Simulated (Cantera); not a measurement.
Feed: 1 mol Al, 0.19 mol NH3, 2 mol N2, a varied amount of CO2, at 0.100 bar.

Method: chemical equilibrium by Gibbs-energy minimisation in Cantera with the NASA 1993 tables (ideal gas, pure condensed phases). Candidate condensed phases: Al, AlN, Al2O3, C, C6H6, C7H8, C8H18, H2O; 148 gas species. Mutual solubility and eutectic melting of coexisting phases are not modelled. Condensed phases not in the tables: aluminium oxynitride. Rates play no part.

Stable condensed phases, one row left out:

```
T in °C \ n(CO2) in mol
         0.037 0.074  0.15  0.29  0.58   1.1   2.3   4.5   8.9
   1725      A     A     A     A     A     A     B     B     B
   1625      A     A     A     A     A     A     B     B     B
   1525      A     A     A     A     A     A     B     B     B
   1425      A     A     A     A     A     A     B     B     B
   1325      A     A     A     A     C     D     B     B     B
   1225      A     A     C     C     C     D     B     B     B
   1125      C     C     C     C     C     D     B     B     B
   1025      C     C     C     C     C     D     B     B     B
    925      C     C     C     C     C     D     B     B     B
    825      C     C     C     C     C     D     B     B     B
    725      C     C     C     C     C     D     B     B     B
    525      C     C     C     C     C     D     D     D     B
    425      C     C     C     C     C     D     D     D     D
```

A: AlN + Al2O3; B: Al2O3; C: AlN + Al2O3 + C; D: Al2O3 + C.

**Question.** Give the row for 625 °C.

**Answer.** 0.037: AlN + Al2O3 + C; 0.074: AlN + Al2O3 + C; 0.15: AlN + Al2O3 + C; 0.29: AlN + Al2O3 + C; 0.58: AlN + Al2O3 + C; 1.1: Al2O3 + C; 2.3: Al2O3; 4.5: Al2O3; 8.9: Al2O3.
